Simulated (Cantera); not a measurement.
Charge: 1 mol Si, 0.89 mol Br₂, equilibrated at 923 K.

Method: chemical equilibrium by Gibbs-energy minimisation in Cantera with the NASA 1993 tables (ideal gas, pure condensed phases). Candidate condensed phases: Br₂, Si; 9 gas species. The tables' values for SiBr₃ are old estimates; treat these amounts as uncertain. Rates play no part.

x: gas mole fraction; n: condensed amount in mol.

| P (Pa) | x SiBr₄ | x SiBr₂ | x SiBr₃ | x Br | n Si(s) |
|---|---|---|---|---|---|
| 1 | 0.870 | 0.115 | 0.0146 | (withheld) | 0.526 |
| 10 | 0.953 | 0.0380 | 0.00880 | (withheld) | 0.545 |
| 100 | 0.983 | 0.0122 | 0.00507 | (withheld) | 0.552 |
| 1000 | 0.993 | 0.00388 | 0.00287 | (withheld) | 0.554 |
| 10000 | 0.997 | 0.00123 | 0.00162 | (withheld) | 0.555 |
| 100000 | 0.999 | 0.000389 | 0.000912 | (withheld) | 0.555 |

### Question
Some entries are withheld; supply them.

### Answer

- 1, x Br: 9.63e-5
- 10, x Br: 1.75e-5
- 100, x Br: 3.14e-6
- 1000, x Br: 5.60e-7
- 10000, x Br: 9.97e-8
- 100000, x Br: 1.77e-8
